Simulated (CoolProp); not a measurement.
A simple Rankine cycle with acetone: condensing at 326.15 K, boiler at 0.544 MPa, turbine inlet 538.6 K, turbine efficiency 0.65, pump efficiency 0.6, no recuperator. Each further row changes one setting.

Values from CoolProp's reference Helmholtz-energy equation of state, Lemmon 2006. It is a short technical equation, of lower accuracy than the large ones.

| case | thermal efficiency (%) | net work (kJ/kg) | heat in (kJ/kg) | turbine exit temperature (K) | volume ratio over the turbine |
|---|---|---|---|---|---|
| as stated | 9.4 | 80.7 | 860 | 491.4 | 5.61 |
| condensing temperature 318.15 K | 10.6 | 92.9 | 878 | 484.4 | 7.39 |
| boiler pressure 0.381 MPa | 7.7 | 66.1 | 864 | 501.1 | 3.96 |
| turbine efficiency 0.55 | 7.9 | 68.2 | 860 | 498.1 | 5.69 |
